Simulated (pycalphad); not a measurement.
All values are pycalphad results on the COST 507 light-alloy database (1999) (1 atm), not direct measurements. The data set is of 1999 and partly superseded. Amounts are mole fractions of atoms.

### Question
Give the equilibrium state of Mg-3Si-3.8Cu (at.%) at 297 °C.

### Answer
hcp, fraction 0.796, with <0.01 Si, <0.01 Cu at.%; CUMG2, fraction 0.114, with no Si, 33.3 Cu at.%; MG2SI, fraction 0.090, with 33.3 Si, no Cu at.%.

### Question
Give the equilibrium state of Mg-3Si-3.8Cu (at.%) at 617 °C.

### Answer
liquid, fraction 0.960, with 1.7 Si, 4.0 Cu at.%; MG2SI, fraction 0.040, with 33.3 Si, no Cu at.%.

Database names, with the compositions (at.%) that they take in these runs: MG2SI: Mg 67 Si 33; CUMG2: Mg 67 Cu 33. An entry "none" or "no" means that the model of the phase leaves that element out.
